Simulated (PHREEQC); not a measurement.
PHREEQC input (ion-association model, wateq4f.dat):

```
SOLUTION 1
  temp 25
  units mmol/kgw
  pH 7 charge
  Cl 11.21
  K 11
END
```

Output (species under 1e-08 mol/kgw left out):

```
Initial solution 1.

-----------------------------Solution composition------------------------------

	Elements           Molality       Moles

	Cl                1.121e-02   1.121e-02
	K                 1.100e-02   1.100e-02

----------------------------Description of solution----------------------------

                                       pH  =   3.719      Charge balance
                                       pe  =   4.000
                        Activity of water  =   1.000
                 Ionic strength (mol/kgw)  =   1.121e-02
                       Mass of water (kg)  =   1.000e+00
                 Total alkalinity (eq/kg)  =  -2.100e-04
                       Temperature (°C)  =  25.00
                  Electrical balance (eq)  =   3.670e-11
 Percent error, 100*(Cat-|An|)/(Cat+|An|)  =   0.00
                               Iterations  =   7
                                  Total H  = 1.110126e+02
                                  Total O  = 5.550622e+01

----------------------------Distribution of species----------------------------

                                               Log       Log       Log    mole V
   Species          Molality    Activity  Molality  Activity     Gamma  cm³/mol

   H+              2.100e-04   1.910e-04    -3.678    -3.719    -0.041      0.00
   H2O             5.551e+01   9.996e-01     1.744    -0.000     0.000     18.07
Cl            1.121e-02
   Cl-             1.121e-02   1.004e-02    -1.950    -1.998    -0.048     (0)
K             1.100e-02
   K+              1.100e-02   9.850e-03    -1.959    -2.007    -0.048     (0)

------------------------------Saturation indices-------------------------------

  Phase               SI** log IAP   log K(298 K,   1 atm)

  H2(g)           -15.44    -18.59   -3.15  H2
  H2O(g)           -1.51     -0.00    1.51  H2O
  O2(g)           -52.31    -55.20   -2.89  O2

**For a gas, SI = log10(fugacity). Fugacity = pressure * phi / 1 atm.
  For ideal gases, phi = 1.
```

No solid was allowed to form. Rows of some solids may be left out of the saturation table. The pe isn't typed and stays at its default of 4, so the indices of metals, sulfur and redox gases mean little.
